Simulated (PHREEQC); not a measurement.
Part of a PHREEQC output (Pitzer model, pitzer.dat) (species under 1e-09 mol/kgw left out):

```
Initial solution 1.

-----------------------------Solution composition------------------------------

	Elements           Molality       Moles

	C(4)              1.700e-02   1.700e-02
	Cl                5.300e-03   5.300e-03
	Na                2.230e-02   2.230e-02

----------------------------Description of solution----------------------------

                                       pH  =   8.189      Charge balance
                                       pe  =   4.000
    Specific Conductance (µS/cm,  25°C)  = 2063
                        Density (g/cm³)  =   0.99869
                               Volume (L)  =   1.00305
                        Activity of water  =   0.999
                 Ionic strength (mol/kgw)  =   2.252e-02
                       Mass of water (kg)  =   1.000e+00
                 Total alkalinity (eq/kg)  =   1.700e-02
                       Total CO2 (mol/kg)  =   1.700e-02
                       Temperature (°C)  =  25.00
                           Pressure (atm)  = 10.00
                  Electrical balance (eq)  =   1.346e-14
 Percent error, 100*(Cat-|An|)/(Cat+|An|)  =   0.00
                               Iterations  =  11
                         Gamma iterations  =   3
                      Osmotic coefficient  =   0.97368
                         Density of water  =   0.99745
                                  Total H  = 1.110290e+02
                                  Total O  = 5.555700e+01

----------------------------Distribution of species----------------------------

                                                    MacInnes  MacInnes
                                MacInnes       Log       Log       Log    mole V
   Species          Molality    Activity  Molality  Activity     Gamma  cm³/mol

   OH-             1.829e-06   1.574e-06    -5.738    -5.803    -0.065     -3.94
   H+              7.850e-09   6.476e-09    -8.105    -8.189    -0.084      0.00
   H2O             5.551e+01   9.992e-01     1.744    -0.000     0.000     18.06
C(4)          1.700e-02
   HCO3-           1.656e-02   1.588e-02    -1.781    -1.799    -0.018     24.90
   CO2             2.229e-04   2.237e-04    -3.652    -3.650     0.002     34.43
   CO3-2           2.211e-04   1.135e-04    -3.655    -3.945    -0.290     -3.23
Cl            5.300e-03
   Cl-             5.300e-03   4.571e-03    -2.276    -2.340    -0.064     18.19
Na            2.230e-02
   Na+             2.230e-02   2.008e-02    -1.652    -1.697    -0.046     -1.28

------------------------------Saturation indices-------------------------------

  Phase               SI** log IAP   log K(298 K,  10 atm)

  CO2(g)           -2.18     -3.65   -1.47  CO2
  H2O(g)           -1.50     -0.00    1.50  H2O
  Halite           -5.62     -4.04    1.58  NaCl
  Nahcolite        -3.10    -13.83  -10.74  NaHCO3
  Natron           -6.49     -7.34   -0.85  Na2CO3:10H2O
  Trona            -9.80    -21.17  -11.37  Na3H(CO3)2:2H2O

**For a gas, SI = log10(fugacity). Fugacity = pressure * phi / 1 atm.
  For ideal gases, phi = 1.
```

**Question.** What share of the C does its main species hold, and what mean charge does dissolved C carry?

**Answer.** HCO3- holds 97 % of the C; over all its species the charge per C is -1.00.

This is a speciation only: nothing precipitates in the calculation. Rows of some solids may be left out of the saturation table. The pe isn't typed and stays at its default of 4, so the indices of metals, sulfur and redox gases mean little.
